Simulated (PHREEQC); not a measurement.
PHREEQC input (ion-association model, wateq4f.dat):

```
SOLUTION 1
  temp 25
  units mol/kgw
  pH 7 charge
  Cl 0.33
  Fe(2) 0.165
END
```

Output (species under 1e-12 mol/kgw left out):

```
Initial solution 1.

-----------------------------Solution composition------------------------------

	Elements           Molality       Moles

	Cl                3.300e-01   3.300e-01
	Fe(2)             1.650e-01   1.650e-01

----------------------------Description of solution----------------------------

                                       pH  =   5.437      Charge balance
                                       pe  =   4.000
                        Activity of water  =   0.992
                 Ionic strength (mol/kgw)  =   4.637e-01
                       Mass of water (kg)  =   1.000e+00
                 Total alkalinity (eq/kg)  =  -1.385e-17
                       Temperature (°C)  =  25.00
                  Electrical balance (eq)  =   6.641e-14
 Percent error, 100*(Cat-|An|)/(Cat+|An|)  =   0.00
                               Iterations  =   6
                                  Total H  = 1.110124e+02
                                  Total O  = 5.550622e+01

----------------------------Distribution of species----------------------------

                                               Log       Log       Log    mole V
   Species          Molality    Activity  Molality  Activity     Gamma  cm³/mol

   H+              4.770e-06   3.658e-06    -5.321    -5.437    -0.115      0.00
   OH-             4.250e-09   2.714e-09    -8.372    -8.566    -0.195     (0)
   H2O             5.551e+01   9.919e-01     1.744    -0.004     0.000     18.07
Cl            3.300e-01
   Cl-             3.143e-01   2.040e-01    -0.503    -0.690    -0.188     (0)
   FeCl+           1.565e-02   1.073e-02    -1.805    -1.969    -0.164     (0)
Fe(2)         1.650e-01
   Fe+2            1.493e-01   3.811e-02    -0.826    -1.419    -0.593     (0)
   FeCl+           1.565e-02   1.073e-02    -1.805    -1.969    -0.164     (0)
   FeOH+           4.766e-06   3.267e-06    -5.322    -5.486    -0.164     (0)
   Fe(OH)2         6.777e-12   7.540e-12   -11.169   -11.123     0.046     (0)

------------------------------Saturation indices-------------------------------

  Phase               SI** log IAP   log K(298 K,   1 atm)

  H2(g)           -18.87    -22.02   -3.15  H2
  H2O(g)           -1.51     -0.00    1.51  H2O
  O2(g)           -45.45    -48.34   -2.89  O2

**For a gas, SI = log10(fugacity). Fugacity = pressure * phi / 1 atm.
  For ideal gases, phi = 1.
```

This is a speciation only: nothing precipitates in the calculation. Rows of some solids may be left out of the saturation table. The pe isn't typed and stays at its default of 4, so the indices of metals, sulfur and redox gases mean little.
